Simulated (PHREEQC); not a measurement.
PHREEQC input (ion-association model, phreeqc.dat):

```
SOLUTION 1
  temp 25
  units mol/kgw
  pH 7 charge
  S(6) 0.0135
  Ca 0.011
  Na 0.061
  Cl 0.056
END
```

Output (species under 1e-08 mol/kgw left out):

```
Initial solution 1.

-----------------------------Solution composition------------------------------

	Elements           Molality       Moles

	Ca                1.100e-02   1.100e-02
	Cl                5.600e-02   5.600e-02
	Na                6.100e-02   6.100e-02
	S(6)              1.350e-02   1.350e-02

----------------------------Description of solution----------------------------

                                       pH  =   7.043      Charge balance
                                       pe  =   4.000
    Specific Conductance (µS/cm,  25°C)  = 7948
                        Density (g/cm³)  =   1.00115
                               Volume (L)  =   1.00397
                        Activity of water  =   0.998
                 Ionic strength (mol/kgw)  =   9.610e-02
                       Mass of water (kg)  =   1.000e+00
                 Total alkalinity (eq/kg)  =  -9.352e-17
                       Temperature (°C)  =  25.00
                  Electrical balance (eq)  =  -1.309e-11
 Percent error, 100*(Cat-|An|)/(Cat+|An|)  =  -0.00
                               Iterations  =   4
                                  Total H  = 1.110124e+02
                                  Total O  = 5.556022e+01

----------------------------Distribution of species----------------------------

                                               Log       Log       Log    mole V
   Species          Molality    Activity  Molality  Activity     Gamma  cm³/mol

   OH-             1.459e-07   1.116e-07    -6.836    -6.952    -0.117     -3.74
   H+              1.094e-07   9.050e-08    -6.961    -7.043    -0.082      0.00
   H2O             5.551e+01   9.977e-01     1.744    -0.001     0.000     18.07
Ca            1.100e-02
   Ca+2            8.718e-03   3.445e-03    -2.060    -2.463    -0.403    -17.45
   CaSO4           2.282e-03   2.333e-03    -2.642    -2.632     0.010      7.50
Cl            5.600e-02
   Cl-             5.600e-02   4.309e-02    -1.252    -1.366    -0.114     18.33
Na            6.100e-02
   Na+             5.986e-02   4.713e-02    -1.223    -1.327    -0.104     -1.10
   NaSO4-          1.137e-03   8.994e-04    -2.944    -3.046    -0.102     16.25
S(6)          1.350e-02
   SO4-2           1.008e-02   3.807e-03    -1.996    -2.419    -0.423     15.56
   CaSO4           2.282e-03   2.333e-03    -2.642    -2.632     0.010      7.50
   NaSO4-          1.137e-03   8.994e-04    -2.944    -3.046    -0.102     16.25
   HSO4-           4.276e-08   3.350e-08    -7.369    -7.475    -0.106     40.53

------------------------------Saturation indices-------------------------------

  Phase               SI** log IAP   log K(298 K,   1 atm)

  Gypsum           -0.30     -4.88   -4.58  CaSO4:2H2O
  H2(g)           -22.14    -25.24   -3.10  H2
  H2O(g)           -1.50     -0.00    1.50  H2O
  Halite           -4.26     -2.69    1.57  NaCl
  O2(g)           -39.02    -41.91   -2.89  O2

**For a gas, SI = log10(fugacity). Fugacity = pressure * phi / 1 atm.
  For ideal gases, phi = 1.
```

This is a speciation only: nothing precipitates in the calculation. Rows of some solids may be left out of the saturation table. The pe isn't typed and stays at its default of 4, so the indices of metals, sulfur and redox gases mean little.
